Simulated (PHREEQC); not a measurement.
0.013 mol of Pyrite (FeS2) reacts with 1 kg of water holding 0.00085 mol/kgw CaCl2 at 25 °C by the database's rate law, with log area 0.9 (m² per mol), exponents 0.67, 0.5 (O2) and -0.11 (H+). O2 is buffered at 0.21 atm. The system is closed to CO2. The run lets Gypsum, Fe(OH)3(a) precipitate or redissolve, and no other solid.

All values are PHREEQC results (ion-association model, phreeqc.dat), not measurements.

```
time (s)    pH  dissolved Fe (mol/kgw)  dissolved S (mol/kgw)  Fe(OH)3(a) (mol)
--------  ----  ----------------------  ---------------------  ----------------
18750     5.54                 5.39e-7                1.79e-6           3.58e-7
56250     5.10                 1.45e-6                4.88e-6           9.96e-7
75000     4.99                 1.88e-6                6.34e-6           1.29e-6
93750     4.90                 2.31e-6                7.76e-6           1.57e-6
131200    4.77                 3.15e-6                1.05e-5           2.10e-6
168800    4.68                 3.99e-6                1.32e-5           2.61e-6
187500    4.64                 4.41e-6                1.45e-5           2.85e-6
206200    4.60                 4.83e-6                1.58e-5           3.09e-6
243800    4.54                 5.66e-6                1.84e-5           3.55e-6
281200    4.48                 6.50e-6                2.10e-5           3.98e-6
300000    4.46                 6.91e-6                2.22e-5           4.20e-6
```

Fe(OH)3(a) from the start (pH 5.54).

Complexes and solids missing from the database can't appear.
